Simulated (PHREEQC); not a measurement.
Predominance of Ca at 40 °C: total Ca 0.002 mol/kgw, in an inert sodium salt; pH is set by adding NaOH or an inert acid, and the ionic strength runs from 0.022 to 0.96 mol/kgw over the map. No CO2 enters from the air. The second axis is log10 of total P in mol/kgw; Ca is present as Ca, under 0.21 atm of O2. Solids allowed: Portlandite, Hydroxyapatite. Others were left out.  Each point names the form that holds most of the Ca.

All values are PHREEQC results (ion-association model, wateq4f.dat), not measurements.

```
log total P | pH from 4 to 13 in steps of 0.56
  -1.2 | a a a b b b b b b b b b b b b b b
 -1.62 | a a a b b b b b b b b b b b b b b
 -2.03 | a a a a b b b b b b b b b b b b b
 -2.45 | a a a a b b b b b b b b b b b b b
 -2.87 | a a a a b b b b b b b b b b b b b
 -3.28 | a a a a a a a a a a a a a a a a b
  -3.7 | a a a a a a a a a a a a a a a a c
 -4.12 | a a a a a a a a a a a a a a a a c
 -4.53 | a a a a a a a a a a a a a a a a c
 -4.95 | a a a a a a a a a a a a a a a a c
 -5.37 | a a a a a a a a a a a a a a a a c
 -5.78 | a a a a a a a a a a a a a a a a c
  -6.2 | a a a a a a a a a a a a a a a a c
```

Key: a = Ca+2, b = Hydroxyapatite (solid), c = Portlandite (solid).

Phases and species missing from the database can't appear, and slow reactions may keep a real system off this map. H3PO4, which wateq4f.dat lacks, is added to it with the constant of phreeqc.dat. At this temperature some constants are extrapolated from 25 °C, and those without enthalpy data are left unchanged.
